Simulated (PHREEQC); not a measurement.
PHREEQC input (ion-association model, wateq4f.dat):

```
SOLUTION_SPECIES
  PO4-3 + 3H+ = H3PO4  # constants of phreeqc.dat
    -log_k 21.721
    -delta_h -10.1 kJ
SOLUTION 1
  temp 25
  units mmol/kgw
  pH 7 charge
  S(6) 0.95
  Si 0.0035
  P 0.12
  K 0.12
END
```

Output:

```
Initial solution 1.

-----------------------------Solution composition------------------------------

	Elements           Molality       Moles

	K                 1.200e-04   1.200e-04
	P                 1.200e-04   1.200e-04
	S(6)              9.500e-04   9.500e-04
	Si                3.500e-06   3.500e-06

----------------------------Description of solution----------------------------

                                       pH  =   2.777      Charge balance
                                       pe  =   4.000
                        Activity of water  =   1.000
                 Ionic strength (mol/kgw)  =   2.717e-03
                       Mass of water (kg)  =   1.000e+00
                 Total alkalinity (eq/kg)  =  -1.900e-03
                       Temperature (°C)  =  25.00
                  Electrical balance (eq)  =  -3.916e-15
 Percent error, 100*(Cat-|An|)/(Cat+|An|)  =  -0.00
                               Iterations  =   8
                                  Total H  = 1.110146e+02
                                  Total O  = 5.551051e+01

----------------------------Distribution of species----------------------------

                                               Log       Log       Log    mole V
   Species          Molality    Activity  Molality  Activity     Gamma  cm³/mol

   H+              1.763e-03   1.672e-03    -2.754    -2.777    -0.023      0.00
   OH-             6.344e-12   5.988e-12   -11.198   -11.223    -0.025     (0)
   H2O             5.551e+01   9.999e-01     1.744    -0.000     0.000     18.07
H(0)          3.954e-17
   H2              1.977e-17   1.978e-17   -16.704   -16.704     0.000     (0)
K             1.200e-04
   K+              1.194e-04   1.127e-04    -3.923    -3.948    -0.025     (0)
   KSO4-           5.581e-07   5.277e-07    -6.253    -6.278    -0.024     (0)
   KHPO4-          7.949e-13   7.516e-13   -12.100   -12.124    -0.024     (0)
O(0)          0.000e+00
   O2              0.000e+00   0.000e+00   -58.973   -58.973     0.000     (0)
P             1.200e-04
   H2PO4-          9.735e-05   9.205e-05    -4.012    -4.036    -0.024     (0)
   H3PO4           2.264e-05   2.266e-05    -4.645    -4.645     0.000     (0)
   HPO4-2          4.284e-09   3.419e-09    -8.368    -8.466    -0.098     (0)
   KHPO4-          7.949e-13   7.516e-13   -12.100   -12.124    -0.024     (0)
   PO4-3           1.531e-18   9.219e-19   -17.815   -18.035    -0.220     (0)
S(6)          9.500e-04
   SO4-2           8.348e-04   6.661e-04    -3.078    -3.176    -0.098     (0)
   HSO4-           1.146e-04   1.083e-04    -3.941    -3.966    -0.025     (0)
   KSO4-           5.581e-07   5.277e-07    -6.253    -6.278    -0.024     (0)
Si            3.500e-06
   H4SiO4          3.500e-06   3.502e-06    -5.456    -5.456     0.000     (0)
   H3SiO4-         3.271e-13   3.089e-13   -12.485   -12.510    -0.025     (0)
   H2SiO4-2        1.573e-23   1.257e-23   -22.803   -22.901    -0.097     (0)

------------------------------Saturation indices-------------------------------

  Phase               SI** log IAP   log K(298 K,   1 atm)

  Chalcedony       -1.90     -5.46   -3.55  SiO2
  Cristobalite     -1.87     -5.46   -3.59  SiO2
  H2(g)           -13.55    -16.70   -3.15  H2
  H2O(g)           -1.51     -0.00    1.51  H2O
  O2(g)           -56.08    -58.97   -2.89  O2
  Quartz           -1.48     -5.46   -3.98  SiO2
  Silicagel        -2.44     -5.46   -3.02  SiO2
  SiO2(a)          -2.74     -5.46   -2.71  SiO2

**For a gas, SI = log10(fugacity). Fugacity = pressure * phi / 1 atm.
  For ideal gases, phi = 1.
```

Precipitation was switched off in this run. H3PO4, which wateq4f.dat lacks, is added to it with the constant of phreeqc.dat. Rows of some solids may be left out of the saturation table. The pe isn't typed and stays at its default of 4, so the indices of metals, sulfur and redox gases mean little.
